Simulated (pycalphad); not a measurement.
## Effect of V content in Si-V

Computed with pycalphad from the COST 507 light-alloy database (1999), at 1 atm. The database dates from 1999; later assessments differ in places, in temperatures and in the compounds included. Phase fractions are per mole of atoms. Diffusion is slow at the low end, where real alloys seldom reach equilibrium.

Q: One of these alloys has its liquidus at 1757 K, its solidus at 1675 K, and holds DIAMOND_A4 0.81, SI2V 0.19 at 500 K. Which?
A) Si-14.25V (wt.%)
B) Si-10.85V (wt.%)
C) Si-20.71V (wt.%)
D) Si-37.89V (wt.%)

A: B, Si-10.85V (wt.%). The others: Si-14.25V (wt.%), liquidus 1785, solidus 1675; Si-20.71V (wt.%), liquidus 1826, solidus 1675; Si-37.89V (wt.%), liquidus 1923, solidus 1675

Database names, with the compositions (at.%) that they take in these runs: SI2V: Si 67 V 33. DIAMOND_A4 is diamond (Si).
